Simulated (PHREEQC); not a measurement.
Part of a PHREEQC output (Pitzer model, pitzer.dat) (species under 1e-09 mol/kgw left out):

```
Initial solution 1.

-----------------------------Solution composition------------------------------

	Elements           Molality       Moles

	C(4)              4.565e-03   4.565e-03  Equilibrium with CO2(g)
	Cl                5.610e-02   5.610e-02
	Fe                5.500e-04   5.500e-04
	Na                5.500e-02   5.500e-02

----------------------------Description of solution----------------------------

                                       pH  =   4.401      Charge balance
                                       pe  =   4.000
    Specific Conductance (µS/cm,  15°C)  = 4807
                        Density (g/cm³)  =   1.00154
                               Volume (L)  =   1.00195
                        Activity of water  =   0.998
                 Ionic strength (mol/kgw)  =   5.670e-02
                       Mass of water (kg)  =   1.000e+00
                 Total alkalinity (eq/kg)  =   2.916e-15
                       Total CO2 (mol/kg)  =   4.565e-03
                       Temperature (°C)  =  15.00
                  Electrical balance (eq)  =  -4.186e-12
 Percent error, 100*(Cat-|An|)/(Cat+|An|)  =  -0.00
                               Iterations  =  16
                         Gamma iterations  =   3
                      Osmotic coefficient  =   0.94370
                         Density of water  =   0.99910
                                  Total H  = 1.110125e+02
                                  Total O  = 5.551539e+01

----------------------------Distribution of species----------------------------

                                                    MacInnes  MacInnes
                                MacInnes       Log       Log       Log    mole V
   Species          Molality    Activity  Molality  Activity     Gamma  cm³/mol

   H+              4.744e-05   3.971e-05    -4.324    -4.401    -0.077      0.00
   H2O             5.551e+01   9.980e-01     1.744    -0.001     0.000     18.03
C(4)          4.565e-03
   CO2             4.518e-03   4.557e-03    -2.345    -2.341     0.004     33.93
   HCO3-           4.744e-05   4.473e-05    -4.324    -4.349    -0.026     24.11
Cl            5.610e-02
   Cl-             5.610e-02   4.536e-02    -1.251    -1.343    -0.092     17.85
Fe            5.500e-04
   Fe+2            5.500e-04   2.439e-04    -3.260    -3.613    -0.353    -22.36
Na            5.500e-02
   Na+             5.500e-02   4.522e-02    -1.260    -1.345    -0.085     -1.79

------------------------------Saturation indices-------------------------------

  Phase               SI** log IAP   log K(288 K,   1 atm)

  CO2(g)           -1.00     -2.34   -1.34  CO2	 Pressure   0.1 atm, phi 0.999
  H2O(g)           -1.77     -0.00    1.77  H2O
  Halite           -4.24     -2.69    1.56  NaCl
  Nahcolite        -5.39    -16.13  -10.74  NaHCO3
  Natron          -12.26    -13.09   -0.82  Na2CO3:10H2O
  Trona           -17.83    -29.21  -11.38  Na3H(CO3)2:2H2O

**For a gas, SI = log10(fugacity). Fugacity = pressure * phi / 1 atm.
  For ideal gases, phi = 1.
```

Problem. What share of the C does its main species hold, and what mean charge does dissolved C carry?

Solution. CO2 holds 99 % of the C; over all its species the charge per C is -0.01.

No solid was allowed to form. Rows of some solids may be left out of the saturation table. The pe isn't typed and stays at its default of 4, so the indices of metals, sulfur and redox gases mean little. Solids whose constants lack an enthalpy keep their 25 °C log K in the table.
